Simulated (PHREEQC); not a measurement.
PHREEQC input (ion-association model, phreeqc.dat):

```
SOLUTION 1
  temp 40
  units mg/L
  pH 2.28
  pe 9.6
  Na 4.18
  K 46
  Ca 62.1
  Mg 12.6
  Cl 53.9
  S(6) 697 as SO4
  N(5) 1.53 as NO3
END
```

Output (species under 1e-10 mol/kgw left out):

```
Initial solution 1.

-----------------------------Solution composition------------------------------

	Elements           Molality       Moles

	Ca                1.551e-03   1.551e-03
	Cl                1.522e-03   1.522e-03
	K                 1.177e-03   1.177e-03
	Mg                5.187e-04   5.187e-04
	N(5)              2.470e-05   2.470e-05
	Na                1.820e-04   1.820e-04
	S(6)              7.262e-03   7.262e-03

----------------------------Description of solution----------------------------

                                       pH  =   2.280
                                       pe  =   9.600
    Specific Conductance (µS/cm,  40°C)  = 3971
                        Density (g/cm³)  =   0.99291
                               Volume (L)  =   1.00803
                        Activity of water  =   1.000
                 Ionic strength (mol/kgw)  =   1.747e-02
                       Mass of water (kg)  =   1.000e+00
                 Total alkalinity (eq/kg)  =  -8.089e-03
                       Temperature (°C)  =  40.00
                  Electrical balance (eq)  =  -2.482e-03
 Percent error, 100*(Cat-|An|)/(Cat+|An|)  = -10.81
                               Iterations  =   4
                                  Total H  = 1.110205e+02
                                  Total O  = 5.553534e+01

----------------------------Distribution of species----------------------------

                                               Log       Log       Log    mole V
   Species          Molality    Activity  Molality  Activity     Gamma  cm³/mol

   H+              5.884e-03   5.248e-03    -2.230    -2.280    -0.050      0.00
   H2O             5.551e+01   9.997e-01     1.744    -0.000     0.000     18.16
Ca            1.551e-03
   Ca+2            1.168e-03   6.968e-04    -2.932    -3.157    -0.224    -17.77
   CaSO4           3.641e-04   3.656e-04    -3.439    -3.437     0.002      7.96
   CaHSO4+         1.832e-05   1.601e-05    -4.737    -4.796    -0.058     (0)
Cl            1.522e-03
   Cl-             1.522e-03   1.327e-03    -2.818    -2.877    -0.059     18.39
K             1.177e-03
   K+              1.150e-03   1.002e-03    -2.939    -2.999    -0.060      9.49
   KSO4-           2.725e-05   2.395e-05    -4.565    -4.621    -0.056     34.43
Mg            5.187e-04
   Mg+2            3.371e-04   2.032e-04    -3.472    -3.692    -0.220    -22.04
   MgSO4           1.816e-04   1.824e-04    -3.741    -3.739     0.002      6.30
N(5)          2.470e-05
   NO3-            2.470e-05   2.145e-05    -4.607    -4.669    -0.061     30.74
Na            1.820e-04
   Na+             1.794e-04   1.572e-04    -3.746    -3.804    -0.057     -0.69
   NaSO4-          2.601e-06   2.286e-06    -5.585    -5.641    -0.056     13.95
S(6)          7.262e-03
   SO4-2           4.481e-03   2.651e-03    -2.349    -2.577    -0.228     16.21
   HSO4-           2.187e-03   1.911e-03    -2.660    -2.719    -0.058     41.11
   CaSO4           3.641e-04   3.656e-04    -3.439    -3.437     0.002      7.96
   MgSO4           1.816e-04   1.824e-04    -3.741    -3.739     0.002      6.30
   KSO4-           2.725e-05   2.395e-05    -4.565    -4.621    -0.056     34.43
   CaHSO4+         1.832e-05   1.601e-05    -4.737    -4.796    -0.058     (0)
   NaSO4-          2.601e-06   2.286e-06    -5.585    -5.641    -0.056     13.95

------------------------------Saturation indices-------------------------------

  Phase               SI** log IAP   log K(313 K,   1 atm)

  Gypsum           -1.14     -5.73   -4.60  CaSO4:2H2O
  H2(g)           -23.84    -26.97   -3.13  H2
  H2O(g)           -1.14     -0.00    1.14  H2O
  Halite           -8.26     -6.68    1.58  NaCl
  O2(g)           -30.84    -33.83   -2.98  O2
  Sylvite          -6.85     -5.88    0.97  KCl

**For a gas, SI = log10(fugacity). Fugacity = pressure * phi / 1 atm.
  For ideal gases, phi = 1.
```

Precipitation was switched off in this run. Species that the database lacks are ignored. Away from 25 °C the constants follow the database's enthalpies or fits; those with neither stay at their 25 °C values. Rows of some solids may be left out of the saturation table. Solids whose constants lack an enthalpy keep their 25 °C log K in the table.
